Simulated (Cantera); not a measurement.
What does this Cantera script print?

```python
import numpy as np
import cantera as ct

gas = ct.Solution("gri30.yaml")


def delay(T, t_max=10):
    gas.TPX = T, 590000, {'C2H4': 1, 'O2': 3, 'N2': 11.3}
    reactor = ct.IdealGasReactor(gas, clone=False)
    net = ct.ReactorNet([reactor])
    net.rtol, net.atol = 1e-8, 1e-16
    while net.time < t_max:
        t_old, T_old = net.time, reactor.T
        net.step()
        if reactor.T > T + 400:  # ignition: a rise of 400 K
            return t_old + (T + 400 - T_old) / (reactor.T - T_old) * (net.time - t_old)
    return np.nan


taus = []
for T in [1300, 1400, 1500, 1600, 1700, 1800]:
    taus.append(delay(T))
    print(f"T0 = {T:6g} K   tau = {taus[-1]:.4e} s")
```

Output:

```
T0 =   1300 K   tau = 7.8307e-05 s
T0 =   1400 K   tau = 1.6096e-05 s
T0 =   1500 K   tau = 7.1892e-06 s
T0 =   1600 K   tau = 4.2722e-06 s
T0 =   1700 K   tau = 2.8890e-06 s
T0 =   1800 K   tau = 2.1008e-06 s
```

Detailed kinetics in Cantera: GRI-Mech 3.0 (53 species, 325 reactions). GRI-Mech 3.0 was tuned for natural gas; its chemistry of ethylene as a main component is partial and can be far from experiment.
